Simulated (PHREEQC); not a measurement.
Part of a PHREEQC output (ion-association model, wateq4f.dat) (species under 1e-09 mol/kgw left out):

```
Initial solution 1.

-----------------------------Solution composition------------------------------

	Elements           Molality       Moles

	F                 1.503e-01   1.503e-01
	Tma               3.400e-04   3.400e-04

----------------------------Description of solution----------------------------

                                       pH  =   2.036      Charge balance
                                       pe  =   4.000
                        Activity of water  =   0.998
                 Ionic strength (mol/kgw)  =   1.043e-02
                       Mass of water (kg)  =   1.000e+00
                 Total alkalinity (eq/kg)  =  -1.500e-01
                       Temperature (°C)  =  18.00
                  Electrical balance (eq)  =  -4.121e-14
 Percent error, 100*(Cat-|An|)/(Cat+|An|)  =  -0.00
                               Iterations  =   9
                                  Total H  = 1.111624e+02
                                  Total O  = 5.550622e+01

----------------------------Distribution of species----------------------------

                                               Log       Log       Log    mole V
   Species          Molality    Activity  Molality  Activity     Gamma  cm³/mol

   H+              1.009e-02   9.212e-03    -1.996    -2.036    -0.040      0.00
   H2O             5.551e+01   9.977e-01     1.744    -0.001     0.000     18.04
F             1.503e-01
   HF              8.687e-02   8.708e-02    -1.061    -1.060     0.001     (0)
   H2F2            2.527e-02   2.533e-02    -1.597    -1.596     0.001     (0)
   F-              7.935e-03   7.136e-03    -2.100    -2.147    -0.046     (0)
   HF2-            2.496e-03   2.244e-03    -2.603    -2.649    -0.046     (0)
Tma           3.400e-04
   Tma+            3.400e-04   3.062e-04    -3.469    -3.514    -0.045     (0)

------------------------------Saturation indices-------------------------------

  Phase               SI** log IAP   log K(291 K,   1 atm)

  H2(g)           -12.07    -15.19   -3.12  H2
  H2O(g)           -1.70     -0.00    1.70  H2O
  O2(g)           -61.48    -64.31   -2.84  O2

**For a gas, SI = log10(fugacity). Fugacity = pressure * phi / 1 atm.
  For ideal gases, phi = 1.
```

What share of the F does its main species hold, and what mean charge does dissolved F carry?

HF holds 58 % of the F; over all its species the charge per F is -0.07.

No solid was allowed to form. Complexes and solids missing from the database can't appear. (CH3)4N+ isn't in the database: it is added as a free cation with an ion size of 4 Å. wateq4f.dat counts part of the HF as a dimer, H2F2, which phreeqc.dat doesn't know; its constant is uncertain. Rows of some solids may be left out of the saturation table. The pe isn't typed and stays at its default of 4, so the indices of metals, sulfur and redox gases mean little. Solids whose constants lack an enthalpy keep their 25 °C log K in the table.
